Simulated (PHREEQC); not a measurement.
Make-up at 25 °C: 0.018 mol/kgw Na2HAsO4, 0.3 mol/kgw H2SO4 and 0.007 mol/kgw CuSO4. Closed to the air; pH follows from the charge balance.

Equilibrium calculation in PHREEQC: ion-association model, wateq4f.dat.

Give the saturation index SI = log(IAP/K) of Mirabilite (Na2SO4:10H2O), Chalcanthite (CuSO4:5H2O), before anything precipitates. Which could form?

Mirabilite -4.23; Chalcanthite -2.34. All of them are undersaturated. (pH 0.64.)

The database has no arsenate complexes of Cu.

A positive SI says that a solid can form, not how fast.
